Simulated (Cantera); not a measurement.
## Adiabatic ignition

An adiabatic, constant-volume homogeneous reactor starts with CH₄ : O₂ : N₂ : H₂ = 1 : 1.25 : 4.7 : 0.016 (molar parts), at 1475 K and 100000 Pa.

Detailed kinetics in Cantera: GRI-Mech 3.0 (53 species, 325 reactions).

| t (s) | T (K) | P (bar) | x CH₄ | x O₂ | x NO | x CH₃ | x CO | x H₂O₂ | x CH₂O |
|---|---|---|---|---|---|---|---|---|---|
| 2.00e-6 | 1475 | 1.000 | 0.144 | 0.179 | <1e-12 | 2.83e-7 | <1e-12 | 1.20e-9 | 1.27e-9 |
| 7.29e-6 | 1475 | 1.000 | 0.144 | 0.179 | <1e-12 | 1.12e-6 | 1.33e-11 | 1.26e-8 | 1.94e-8 |
| 2.65e-5 | 1475 | 1.000 | 0.144 | 0.179 | <1e-12 | 4.78e-6 | 6.62e-10 | 8.43e-8 | 3.08e-7 |
| 9.67e-5 | 1475 | 1.000 | 0.144 | 0.179 | <1e-12 | 2.67e-5 | 5.80e-8 | 2.70e-7 | 6.42e-6 |
| 0.000352 | 1476 | 1.00 | 0.143 | 0.179 | <1e-12 | 0.000149 | 1.07e-5 | 3.89e-7 | 0.000145 |
| 0.00128 | 1518 | 1.03 | 0.134 | 0.174 | 8.80e-12 | 0.000585 | 0.00202 | 4.54e-6 | 0.00219 |
| 0.00468 | 2879 | 2.21 | 2.02e-12 | 0.00108 | 0.00256 | 7.96e-12 | 0.103 | 1.04e-7 | 8.28e-9 |
| 0.0170 | 2879 | 2.21 | 2.02e-12 | 0.00108 | 0.00256 | 7.96e-12 | 0.103 | 1.04e-7 | 8.28e-9 |
| 0.0620 | 2879 | 2.21 | 2.02e-12 | 0.00108 | 0.00256 | 7.96e-12 | 0.103 | 1.04e-7 | 8.28e-9 |
| 0.226 | 2879 | 2.21 | 2.02e-12 | 0.00108 | 0.00256 | 7.96e-12 | 0.103 | 1.04e-7 | 8.28e-9 |
| 0.823 | 2879 | 2.21 | 2.02e-12 | 0.00108 | 0.00256 | 7.96e-12 | 0.103 | 1.04e-7 | 8.28e-9 |
| 3.00 | 2879 | 2.21 | 2.02e-12 | 0.00108 | 0.00256 | 7.96e-12 | 0.103 | 1.04e-7 | 8.28e-9 |
x: mole fraction; the columns are a selection and need not sum to one.

```json
{
  "time_of_steepest_temperature_rise": "1.61 ms",
  "temperature at 3.00 s": "2879 K",
  "equilibrium_temperature": "2879 K",
  "x(CH₄) at 3.00 s": "2.02e-12 (gas-phase equilibrium 2.36e-12)",
  "x(O₂) at 3.00 s": "0.00108 (gas-phase equilibrium 0.00108)",
  "x(NO) at 3.00 s": "0.00256 (gas-phase equilibrium 0.00256)"
}
```
